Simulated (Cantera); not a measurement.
Predominance diagram of Cr at 1175 K against the partial pressures of O2 and N2 (log10, bar). Cantera with NASA thermochemical tables; ideal gases at 1 bar, condensed phases pure. Candidates: Cr(s), CrN(s), Cr2N(s), Cr2O3(s). Only these pure phases compete in this equilibrium. 

```
log p(N2) \ log p(O2)
        columns: -25, -23.8, -22.5, -21.2, -20, -18.8, -17.5, -16.2, -15, -13.8, -12.5, -11.2, -10, -8.8, -7.5, -6.2, -5, -3.8, -2.5, -1.2, 0
      0  A A B B B B B B B B B B B B B B B B B B B
   -2.1  C B B B B B B B B B B B B B B B B B B B B
   -4.2  D B B B B B B B B B B B B B B B B B B B B
   -6.3  D B B B B B B B B B B B B B B B B B B B B
   -8.4  D B B B B B B B B B B B B B B B B B B B B
  -10.5  D B B B B B B B B B B B B B B B B B B B B
  -12.6  D B B B B B B B B B B B B B B B B B B B B
  -14.7  D B B B B B B B B B B B B B B B B B B B B
  -16.8  D B B B B B B B B B B B B B B B B B B B B
  -18.9  D B B B B B B B B B B B B B B B B B B B B
    -21  D B B B B B B B B B B B B B B B B B B B B
```

A: CrN(s); B: Cr2O3(s); C: Cr2N(s); D: Cr(s).
